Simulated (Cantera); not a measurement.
Charge: 1 mol CH3Cl, 0.021 mol Si.

These are equilibrium values from Cantera (NASA tables, ideal gas, pure condensed phases), not measurements of a reactor. Candidate condensed phases: C, C6H6, C7H8, C8H18, Si, SiC; 109 gas species. The tables' values for SiCl3 are old estimates. Rates play no part.

Task: What condenses at these points (T in K, P in Pa): (1600, 2200); (1300, 46); (1750, 28000); (1550, 2200); (1400, 600)?

Result: 
```json
[
 {"T (K)": "1600", "P in Pa": "2200", "condensed phases": "C", "Si condensed (%)": "0.0"},
 {"T (K)": "1300", "P in Pa": "46", "condensed phases": "C + SiC", "Si condensed (%)": "52.9"},
 {"T (K)": "1750", "P in Pa": "28000", "condensed phases": "C", "Si condensed (%)": "0.0"},
 {"T (K)": "1550", "P in Pa": "2200", "condensed phases": "C", "Si condensed (%)": "0.0"},
 {"T (K)": "1400", "P in Pa": "600", "condensed phases": "C + SiC", "Si condensed (%)": "7.5"}
]
```
